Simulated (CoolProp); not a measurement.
A single-stage vapour-compression cycle with CF3OCH3 (HFE-143m): evaporating at 258.15 K (dew point), condensing at 279.15 K (bubble point), superheat 8 K, subcooling 2 K, compressor efficiency 0.85, no pressure losses. Each further row changes one setting.

Computed with CoolProp (reference Helmholtz-energy equation of state, Akasaka 2012).

| case | cooling COP | pressure ratio | discharge temperature (K) | refrigerating effect (kJ/kg) | volumetric capacity (kJ/m³) |
|---|---|---|---|---|---|
| as stated | 9.70 | 2.17 | 292.0 | 190 | 1320 |
| evaporating temperature 263.15 K | 13.2 | 1.78 | 290.6 | 193 | 1620 |
| condensing temperature 274.15 K | 13.0 | 1.83 | 286.1 | 197 | 1370 |
| subcooling 7 K | 10.1 | 2.17 | 292.0 | 197 | 1370 |
| superheat 18 K | 9.71 | 2.17 | 302.2 | 199 | 1320 |
| compressor efficiency 0.75 | 8.56 | 2.17 | 294.7 | 190 | 1320 |
